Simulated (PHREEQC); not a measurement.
PHREEQC input (ion-association model, phreeqc.dat):

```
SOLUTION 1
  temp 25
  units mg/L
  pH 3.42
  pe 12.4
  Na 34.3
  K 121
  Ca 17.6
  Mg 7.19
  Cl 56.8
  S(6) 254 as SO4
  Cu(2) 1.29
  Li 0.115
  O(0) 5.17
END
```

Output:

```
Initial solution 1.

-----------------------------Solution composition------------------------------

	Elements           Molality       Moles

	Ca                4.393e-04   4.393e-04
	Cl                1.603e-03   1.603e-03
	Cu(2)             2.031e-05   2.031e-05
	K                 3.096e-03   3.096e-03
	Li                1.658e-05   1.658e-05
	Mg                2.959e-04   2.959e-04
	Na                1.493e-03   1.493e-03
	O(0)              3.233e-04   3.233e-04
	S(6)              2.645e-03   2.645e-03

----------------------------Description of solution----------------------------

                                       pH  =   3.420
                                       pe  =  12.400
    Specific Conductance (µS/cm,  25°C)  = 930
                        Density (g/cm³)  =   0.99745
                               Volume (L)  =   1.00305
                        Activity of water  =   1.000
                 Ionic strength (mol/kgw)  =   9.377e-03
                       Mass of water (kg)  =   1.000e+00
                 Total alkalinity (eq/kg)  =  -4.816e-04
                       Temperature (°C)  =  25.00
                  Electrical balance (eq)  =  -2.957e-04
 Percent error, 100*(Cat-|An|)/(Cat+|An|)  =  -2.32
                               Iterations  =   3
                                  Total H  = 1.110129e+02
                                  Total O  = 5.551712e+01

---------------------------------Redox couples---------------------------------

	Redox couple             pe  Eh (volts)

	O(-2)/O(0)          17.1524      1.0147

----------------------------Distribution of species----------------------------

                                               Log       Log       Log    mole V
   Species          Molality    Activity  Molality  Activity     Gamma  cm³/mol

   H+              4.153e-04   3.802e-04    -3.382    -3.420    -0.038      0.00
   OH-             2.949e-11   2.662e-11   -10.530   -10.575    -0.044     -4.04
   H2O             5.551e+01   9.998e-01     1.744    -0.000     0.000     18.07
Ca            4.393e-04
   Ca+2            3.676e-04   2.492e-04    -3.435    -3.603    -0.169    -17.94
   CaSO4           7.151e-05   7.166e-05    -4.146    -4.145     0.001      7.50
   CaHSO4+         1.980e-07   1.791e-07    -6.703    -6.747    -0.044     (0)
   CaOH+           1.202e-13   1.088e-13   -12.920   -12.964    -0.044     (0)
Cl            1.603e-03
   Cl-             1.603e-03   1.448e-03    -2.795    -2.839    -0.044     18.14
   CuCl+           4.867e-08   4.400e-08    -7.313    -7.357    -0.044      0.69
   CuCl2           3.414e-11   3.422e-11   -10.467   -10.466     0.001     31.02
   CuCl3-          1.945e-16   1.758e-16   -15.711   -15.755    -0.044     (0)
   CuCl4-2         1.889e-21   1.276e-21   -20.724   -20.894    -0.170     (0)
Cu(2)         2.031e-05
   Cu+2            1.654e-05   1.129e-05    -4.781    -4.947    -0.166    -26.41
   CuSO4           3.720e-06   3.728e-06    -5.429    -5.429     0.001     13.09
   CuCl+           4.867e-08   4.400e-08    -7.313    -7.357    -0.044      0.69
   CuOH+           3.284e-10   2.969e-10    -9.484    -9.527    -0.044     (0)
   CuCl2           3.414e-11   3.422e-11   -10.467   -10.466     0.001     31.02
   Cu(OH)2         1.628e-12   1.631e-12   -11.788   -11.787     0.001     (0)
   Cu2(OH)2+2      5.763e-14   3.857e-14   -13.239   -13.414    -0.174     (0)
   CuCl3-          1.945e-16   1.758e-16   -15.711   -15.755    -0.044     (0)
   CuCl4-2         1.889e-21   1.276e-21   -20.724   -20.894    -0.170     (0)
   Cu(OH)3-        2.858e-22   2.585e-22   -21.544   -21.588    -0.044     (0)
   Cu(OH)4-2       2.027e-31   1.356e-31   -30.693   -30.868    -0.174     (0)
H(0)          3.237e-35
   H2              1.618e-35   1.622e-35   -34.791   -34.790     0.001     28.61
K             3.096e-03
   K+              3.061e-03   2.765e-03    -2.514    -2.558    -0.044      9.07
   KSO4-           3.461e-05   3.141e-05    -4.461    -4.503    -0.042     34.17
Li            1.658e-05
   Li+             1.646e-05   1.497e-05    -4.783    -4.825    -0.041     -1.35
   LiSO4-          1.165e-07   1.056e-07    -6.934    -6.976    -0.043     (0)
Mg            2.959e-04
   Mg+2            2.352e-04   1.604e-04    -3.629    -3.795    -0.166    -21.62
   MgSO4           6.068e-05   6.081e-05    -4.217    -4.216     0.001      5.84
   MgOH+           1.683e-12   1.532e-12   -11.774   -11.815    -0.041     (0)
Na            1.493e-03
   Na+             1.481e-03   1.341e-03    -2.830    -2.872    -0.043     -1.38
   NaSO4-          1.198e-05   1.087e-05    -4.922    -4.964    -0.042     14.30
   NaOH            3.563e-24   3.570e-24   -23.448   -23.447     0.001     (0)
O(0)          3.233e-04
   O2              1.616e-04   1.620e-04    -3.791    -3.791     0.001     30.40
S(6)          2.645e-03
   SO4-2           2.396e-03   1.617e-03    -2.620    -2.791    -0.171     14.76
   CaSO4           7.151e-05   7.166e-05    -4.146    -4.145     0.001      7.50
   HSO4-           6.609e-05   5.978e-05    -4.180    -4.223    -0.044     40.34
   MgSO4           6.068e-05   6.081e-05    -4.217    -4.216     0.001      5.84
   KSO4-           3.461e-05   3.141e-05    -4.461    -4.503    -0.042     34.17
   NaSO4-          1.198e-05   1.087e-05    -4.922    -4.964    -0.042     14.30
   CuSO4           3.720e-06   3.728e-06    -5.429    -5.429     0.001     13.09
   CaHSO4+         1.980e-07   1.791e-07    -6.703    -6.747    -0.044     (0)
   LiSO4-          1.165e-07   1.056e-07    -6.934    -6.976    -0.043     (0)

------------------------------Saturation indices-------------------------------

  Phase               SI** log IAP   log K(298 K,   1 atm)

  Gypsum           -1.81     -6.39   -4.58  CaSO4:2H2O
  H2(g)           -31.69    -34.79   -3.10  H2
  H2O(g)           -1.50     -0.00    1.50  H2O
  Halite           -7.28     -5.71    1.57  NaCl
  O2(g)            -0.90     -3.79   -2.89  O2
  Sylvite          -6.30     -5.40    0.90  KCl

**For a gas, SI = log10(fugacity). Fugacity = pressure * phi / 1 atm.
  For ideal gases, phi = 1.
```

This is a speciation only: nothing precipitates in the calculation. Rows of some solids may be left out of the saturation table.
